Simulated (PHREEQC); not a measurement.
Consider water at 25 °C with 0.24 mol/kgw TMAH and 0.027 mol/kgw K3PO4. Closed to the air; pH follows from the charge balance.

Computed with PHREEQC (ion-association model, phreeqc.dat).

Each row changes one thing in this solution. No solid was allowed to form.

```tsv
case	pH	ionic strength (mol/kgw)	HPO4-2 (mol/kgw)	H2PO4- (mol/kgw)
as made	13.19	0.401	0.000420	1.43e-10
K3PO4 replaced by H3PO4 at the same molality	13.03	0.320	0.000705	3.76e-10
temperature from 25 to 30 °C	13.03	0.401	0.000543	2.59e-10
TMAH replaced by (CH3)4NF at the same molality	11.75	0.384	0.00831	7.97e-8
TMAH replaced by (CH3)4NCl at the same molality	11.75	0.384	0.00831	7.97e-8
K3PO4 from 0.027 to 0.054 mol/kgw	13.18	0.562	0.000705	2.28e-10
```

Complexes and solids missing from the database can't appear. (CH3)4N+ isn't in the database: it is added as a free cation with an ion size of 4 Å.
